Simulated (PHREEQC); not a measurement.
Predominance of Fe at 25 °C: total Fe 2e-05 mol/kgw, in an inert sodium salt; pH is set by adding NaOH or an inert acid, and the ionic strength runs from 0.010 to 0.15 mol/kgw over the map. No CO2 enters from the air. The second axis is pe, inside the stability field of water, with full redox equilibrium. Solids allowed: Goethite, Magnetite. Others were left out.  Each point names the form that holds most of the Fe.

Computed with PHREEQC (ion-association model, wateq4f.dat).

**Question.** Which form predominates at each of these points? (1) pH 1, pe 10 (Eh 0.59 V); (2) pH 9, pe -7 (Eh -0.41 V); (3) pH 5, pe -2 (Eh -0.12 V); (4) pH 12, pe -3 (Eh -0.18 V); (5) pH 12, pe -7 (Eh -0.41 V); (6) pH 7, pe 3 (Eh 0.18 V).

**Answer.** (1) Fe+2; (2) Magnetite (solid); (3) Fe+2; (4) Goethite (solid); (5) Magnetite (solid); (6) Goethite (solid).

Phases and species missing from the database can't appear, and slow reactions may keep a real system off this map.  Solid Fe(OH)2 and iron metal are not in the database.
